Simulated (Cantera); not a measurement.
## Gas activation for diamond growth

An isothermal, constant-pressure homogeneous reactor starts with CH4 : H2 : CO2 = 0.12 : 1 : 0.016 (molar parts), at 2775 K and 0.0132 atm.

Computed with Cantera and GRI-Mech 3.0 (53 species, 325 reactions). GRI-Mech 3.0 stops at C3 and has no aromatics, soot or wall deposition, so with more carbon than oxygen in the feed, carbon stays in small species such as C2H2 where larger ones or solid carbon would form. Radical loss at walls, strong at low pressure, is not modelled.

```json
[
 {"t (s)": "7.00e-5", "x CH4": "0.0792", "x H2": "0.869", "x CO2": "0.0132", "x H2O": "0.000598", "x CH2CO": "3.73e-8", "x H2O2": "<1e-12"},
 {"t (s)": "0.000252", "x CH4": "0.0373", "x H2": "0.864", "x CO2": "0.00786", "x H2O": "0.00481", "x CH2CO": "2.14e-6", "x H2O2": "2.06e-12"},
 {"t (s)": "0.000910", "x CH4": "0.00577", "x H2": "0.873", "x CO2": "0.000532", "x H2O": "0.00977", "x CH2CO": "7.79e-6", "x H2O2": "2.32e-12"},
 {"t (s)": "0.00328", "x CH4": "0.000778", "x H2": "0.862", "x CO2": "1.69e-5", "x H2O": "0.00516", "x CH2CO": "4.67e-6", "x H2O2": "<1e-12"},
 {"t (s)": "0.0118", "x CH4": "8.32e-5", "x H2": "0.830", "x CO2": "3.37e-7", "x H2O": "7.73e-5", "x CH2CO": "8.27e-8", "x H2O2": "<1e-12"},
 {"t (s)": "0.0427", "x CH4": "7.10e-6", "x H2": "0.743", "x CO2": "7.98e-11", "x H2O": "1.80e-8", "x CH2CO": "8.92e-10", "x H2O2": "<1e-12"},
 {"t (s)": "0.154", "x CH4": "1.16e-6", "x H2": "0.588", "x CO2": "1.55e-11", "x H2O": "3.05e-9", "x CH2CO": "1.79e-10", "x H2O2": "<1e-12"},
 {"t (s)": "0.555", "x CH4": "4.57e-7", "x H2": "0.495", "x CO2": "7.12e-12", "x H2O": "1.25e-9", "x CH2CO": "8.13e-11", "x H2O2": "<1e-12"},
 {"t (s)": "2.00", "x CH4": "4.40e-7", "x H2": "0.491", "x CO2": "6.90e-12", "x H2O": "1.21e-9", "x CH2CO": "7.88e-11", "x H2O2": "<1e-12"}
]
```
x: mole fraction; the columns are a selection and need not sum to one.

Equilibrium at this temperature and pressure: CH4 4.42e-7, H2 0.491, CO2 6.93e-12, H2O 1.21e-9, CH2CO 7.91e-11, H2O2 <1e-12 (gas phase only).
